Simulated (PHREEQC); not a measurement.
PHREEQC input (ion-association model, wateq4f.dat):

```
SOLUTION_SPECIES
  PO4-3 + 3H+ = H3PO4  # constants of phreeqc.dat
    -log_k 21.721
    -delta_h -10.1 kJ
SOLUTION 1
  temp 20
  units mmol/kgw
  pH 7 charge
  S(6) 0.264
  Ca 0.264
  P 0.55
  Na 1.1
  Cl 5
  K 5
END
```

Output (species under 1e-12 mol/kgw left out):

```
Initial solution 1.

-----------------------------Solution composition------------------------------

	Elements           Molality       Moles

	Ca                2.640e-04   2.640e-04
	Cl                5.000e-03   5.000e-03
	K                 5.000e-03   5.000e-03
	Na                1.100e-03   1.100e-03
	P                 5.500e-04   5.500e-04
	S(6)              2.640e-04   2.640e-04

----------------------------Description of solution----------------------------

                                       pH  =   8.479      Charge balance
                                       pe  =   4.000
                        Activity of water  =   1.000
                 Ionic strength (mol/kgw)  =   7.469e-03
                       Mass of water (kg)  =   1.000e+00
                 Total alkalinity (eq/kg)  =   5.500e-04
                       Temperature (°C)  =  20.00
                  Electrical balance (eq)  =   4.163e-17
 Percent error, 100*(Cat-|An|)/(Cat+|An|)  =   0.00
                               Iterations  =   9
                                  Total H  = 1.110130e+02
                                  Total O  = 5.550947e+01

----------------------------Distribution of species----------------------------

                                               Log       Log       Log    mole V
   Species          Molality    Activity  Molality  Activity     Gamma  cm³/mol

   OH-             2.239e-06   2.043e-06    -5.650    -5.690    -0.040     (0)
   H+              3.600e-09   3.322e-09    -8.444    -8.479    -0.035      0.00
   H2O             5.551e+01   9.998e-01     1.744    -0.000     0.000     18.05
Ca            2.640e-04
   Ca+2            2.152e-04   1.517e-04    -3.667    -3.819    -0.152     (0)
   CaHPO4          2.556e-05   2.561e-05    -4.592    -4.592     0.001     (0)
   CaPO4-          1.808e-05   1.657e-05    -4.743    -4.781    -0.038     (0)
   CaSO4           5.104e-06   5.113e-06    -5.292    -5.291     0.001     (0)
   CaH2PO4+        7.158e-08   6.560e-08    -7.145    -7.183    -0.038     (0)
   CaOH+           8.255e-09   7.575e-09    -8.083    -8.121    -0.037     (0)
Cl            5.000e-03
   Cl-             5.000e-03   4.564e-03    -2.301    -2.341    -0.040     (0)
K             5.000e-03
   K+              4.991e-03   4.556e-03    -2.302    -2.341    -0.040     (0)
   KSO4-           5.664e-06   5.190e-06    -5.247    -5.285    -0.038     (0)
   KHPO4-          3.282e-06   3.008e-06    -5.484    -5.522    -0.038     (0)
Na            1.100e-03
   Na+             1.098e-03   1.005e-03    -2.959    -2.998    -0.039     (0)
   NaSO4-          9.427e-07   8.639e-07    -6.026    -6.064    -0.038     (0)
   NaHPO4-         7.239e-07   6.634e-07    -6.140    -6.178    -0.038     (0)
P             5.500e-04
   HPO4-2          4.818e-04   3.386e-04    -3.317    -3.470    -0.153     (0)
   CaHPO4          2.556e-05   2.561e-05    -4.592    -4.592     0.001     (0)
   H2PO4-          2.034e-05   1.864e-05    -4.692    -4.729    -0.038     (0)
   CaPO4-          1.808e-05   1.657e-05    -4.743    -4.781    -0.038     (0)
   KHPO4-          3.282e-06   3.008e-06    -5.484    -5.522    -0.038     (0)
   NaHPO4-         7.239e-07   6.634e-07    -6.140    -6.178    -0.038     (0)
   PO4-3           9.179e-08   4.151e-08    -7.037    -7.382    -0.345     (0)
   CaH2PO4+        7.158e-08   6.560e-08    -7.145    -7.183    -0.038     (0)
   H3PO4           8.568e-12   8.583e-12   -11.067   -11.066     0.001     (0)
S(6)          2.640e-04
   SO4-2           2.523e-04   1.772e-04    -3.598    -3.752    -0.153     (0)
   KSO4-           5.664e-06   5.190e-06    -5.247    -5.285    -0.038     (0)
   CaSO4           5.104e-06   5.113e-06    -5.292    -5.291     0.001     (0)
   NaSO4-          9.427e-07   8.639e-07    -6.026    -6.064    -0.038     (0)
   HSO4-           5.624e-11   5.143e-11   -10.250   -10.289    -0.039     (0)

------------------------------Saturation indices-------------------------------

  Phase               SI** log IAP   log K(293 K,   1 atm)

  Gypsum           -2.99     -7.57   -4.58  CaSO4:2H2O
  H2(g)           -24.96    -28.09   -3.13  H2
  H2O(g)           -1.64     -0.00    1.64  H2O
  Halite           -6.91     -5.34    1.57  NaCl
  Hydroxyapatite    7.38      4.41   -2.97  Ca5(PO4)3OH
  Mirabilite       -8.40     -9.75   -1.35  Na2SO4:10H2O
  O2(g)           -35.00    -37.85   -2.85  O2
  Portlandite     -10.05     13.14   23.19  Ca(OH)2
  Thenardite       -9.58     -9.75   -0.17  Na2SO4

**For a gas, SI = log10(fugacity). Fugacity = pressure * phi / 1 atm.
  For ideal gases, phi = 1.
```

This is a speciation only: nothing precipitates in the calculation. Saturation is exceeded, for instance for Hydroxyapatite; the values hold only as long as no solid forms. Species that the database lacks are ignored. H3PO4, which wateq4f.dat lacks, is added to it with the constant of phreeqc.dat. Rows of some solids may be left out of the saturation table. The pe isn't typed and stays at its default of 4, so the indices of metals, sulfur and redox gases mean little.
